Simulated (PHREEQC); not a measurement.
Part of a PHREEQC output (ion-association model, wateq4f.dat) (species under 1e-09 mol/kgw left out):

```
Initial solution 1.

-----------------------------Solution composition------------------------------

	Elements           Molality       Moles

	Cl                2.800e-03   2.800e-03
	Pb                1.400e-03   1.400e-03

----------------------------Description of solution----------------------------

                                       pH  =   5.350      Charge balance
                                       pe  =   4.000
                        Activity of water  =   1.000
                 Ionic strength (mol/kgw)  =   3.984e-03
                       Mass of water (kg)  =   1.000e+00
                 Total alkalinity (eq/kg)  =   2.808e-17
                       Temperature (°C)  =  25.00
                  Electrical balance (eq)  =   7.392e-16
 Percent error, 100*(Cat-|An|)/(Cat+|An|)  =   0.00
                               Iterations  =   7
                                  Total H  = 1.110124e+02
                                  Total O  = 5.550622e+01

----------------------------Distribution of species----------------------------

                                               Log       Log       Log    mole V
   Species          Molality    Activity  Molality  Activity     Gamma  cm³/mol

   H+              4.759e-06   4.471e-06    -5.323    -5.350    -0.027      0.00
   OH-             2.399e-09   2.239e-09    -8.620    -8.650    -0.030     (0)
   H2O             5.551e+01   9.999e-01     1.744    -0.000     0.000     18.07
Cl            2.800e-03
   Cl-             2.694e-03   2.514e-03    -2.570    -2.600    -0.030     (0)
   PbCl+           1.052e-04   9.822e-05    -3.978    -4.008    -0.030     (0)
   PbCl2           3.911e-07   3.914e-07    -6.408    -6.407     0.000     (0)
Pb            1.400e-03
   Pb+2            1.290e-03   9.812e-04    -2.890    -3.008    -0.119     (0)
   PbCl+           1.052e-04   9.822e-05    -3.978    -4.008    -0.030     (0)
   PbOH+           4.582e-06   4.279e-06    -5.339    -5.369    -0.030     (0)
   PbCl2           3.911e-07   3.914e-07    -6.408    -6.407     0.000     (0)
   Pb2OH+3         1.738e-07   9.399e-08    -6.760    -7.027    -0.267     (0)

------------------------------Saturation indices-------------------------------

  Phase               SI** log IAP   log K(298 K,   1 atm)

  Cotunnite        -3.44     -8.21   -4.77  PbCl2
  H2(g)           -18.70    -21.85   -3.15  H2
  H2O(g)           -1.51     -0.00    1.51  H2O
  Litharge         -5.03      7.69   12.72  PbO
  Massicot         -5.22      7.69   12.91  PbO
  Minium          -31.92     41.77   73.69  Pb3O4
  O2(g)           -45.79    -48.68   -2.89  O2
  Pb(OH)2          -0.46      7.69    8.15  Pb(OH)2
  Pb2O(OH)2       -10.82     15.38   26.20  PbO:Pb(OH)2
  Pb2O3           -26.96     34.08   61.04  Pb2O3
  PbMetal         -15.28    -11.01    4.27  Pb
  PbO:0.3H2O       -5.29      7.69   12.98  PbO:0.33H2O
  Plattnerite     -22.91     26.39   49.30  PbO2

**For a gas, SI = log10(fugacity). Fugacity = pressure * phi / 1 atm.
  For ideal gases, phi = 1.
```

**Question.** What share of the Cl does its main species hold, and what mean charge does dissolved Cl carry?

**Answer.** Cl- holds 96 % of the Cl; over all its species the charge per Cl is -0.92.

Precipitation was switched off in this run. Species that the database lacks are ignored. Rows of some solids may be left out of the saturation table. The pe isn't typed and stays at its default of 4, so the indices of metals, sulfur and redox gases mean little.
